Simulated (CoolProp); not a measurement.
A single-stage vapour-compression cycle with the fluid: evaporating at 293.15 K (dew point), condensing at 334.15 K (bubble point), superheat 0 K, subcooling 8 K, compressor efficiency 0.6, no pressure losses. The same conditions are run with several fluids, on thermodynamics alone (safety and materials aside).

Model: reference Helmholtz-energy equation of state of each fluid (propane: Lemmon 2009; R141b: Lemmon 2006; benzene: Thol 2012; R142b: Lemmon 2006; trans-2-butene: Lemmon 2005; CF3OCH3 (HFE-143m): Akasaka 2012), in CoolProp.

```
fluid               cooling COP  pressure ratio  discharge temperature (K)  refrigerating effect (kJ/kg)  volumetric capacity (kJ/m³)
------------------  -----------  --------------  -------------------------  ----------------------------  ---------------------------
propane                    3.45            2.58                      349.5                           250                         4530
R141b                      3.94            3.90                      357.1                           190                          610
benzene                    4.02            5.40                      373.6                           379                          122
R142b                      3.76            3.11                      350.7                           161                         2090
trans-2-butene             3.82            3.20                      348.9                           307                         1510
CF3OCH3 (HFE-143m)         3.54            2.95                      345.7                           132                         3120
```
